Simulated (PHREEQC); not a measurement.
PHREEQC input (ion-association model, wateq4f.dat):

```
SOLUTION_MASTER_SPECIES
  Tma  Tma+  0  Tma  74.145  # tetramethylammonium, taken as a free cation
SOLUTION_SPECIES
  Tma+ = Tma+
    -log_k 0
    -gamma 4.0 0
SOLUTION 1
  temp 88
  units mmol/kgw
  pH 7 charge
  F 12.25
  Tma 0.25
END
```

Output (species under 1e-12 mol/kgw left out):

```
Initial solution 1.

-----------------------------Solution composition------------------------------

	Elements           Molality       Moles

	F                 1.225e-02   1.225e-02
	Tma               2.500e-04   2.500e-04

----------------------------Description of solution----------------------------

                                       pH  =   2.876      Charge balance
                                       pe  =   4.000
                        Activity of water  =   1.000
                 Ionic strength (mol/kgw)  =   1.646e-03
                       Mass of water (kg)  =   1.000e+00
                 Total alkalinity (eq/kg)  =  -1.200e-02
                       Temperature (°C)  =  88.00
                  Electrical balance (eq)  =  -6.263e-15
 Percent error, 100*(Cat-|An|)/(Cat+|An|)  =  -0.00
                               Iterations  =   8
                                  Total H  = 1.110244e+02
                                  Total O  = 5.550622e+01

----------------------------Distribution of species----------------------------

                                               Log       Log       Log    mole V
   Species          Molality    Activity  Molality  Activity     Gamma  cm³/mol

   H+              1.396e-03   1.330e-03    -2.855    -2.876    -0.021      0.00
   OH-             2.712e-10   2.574e-10    -9.567    -9.589    -0.023     (0)
   H2O             5.551e+01   9.998e-01     1.744    -0.000     0.000     18.64
F             1.225e-02
   HF              1.049e-02   1.049e-02    -1.979    -1.979     0.000     (0)
   F-              1.577e-03   1.497e-03    -2.802    -2.825    -0.023     (0)
   HF2-            6.900e-05   6.551e-05    -4.161    -4.184    -0.023     (0)
   H2F2            2.324e-05   2.325e-05    -4.634    -4.634     0.000     (0)
Tma           2.500e-04
   Tma+            2.500e-04   2.374e-04    -3.602    -3.624    -0.022     (0)

------------------------------Saturation indices-------------------------------

  Phase               SI** log IAP   log K(361 K,   1 atm)

  H2(g)           -13.75    -17.13   -3.37  H2
  H2O(g)           -0.16     -0.00    0.16  H2O
  O2(g)           -38.23    -41.34   -3.11  O2

**For a gas, SI = log10(fugacity). Fugacity = pressure * phi / 1 atm.
  For ideal gases, phi = 1.
```

This is a speciation only: nothing precipitates in the calculation. (CH3)4N+ isn't in the database: it is added as a free cation with an ion size of 4 Å. Away from 25 °C the constants follow the database's enthalpies or fits; those with neither stay at their 25 °C values. Rows of some solids may be left out of the saturation table. The pe isn't typed and stays at its default of 4, so the indices of metals, sulfur and redox gases mean little. Solids whose constants lack an enthalpy keep their 25 °C log K in the table.
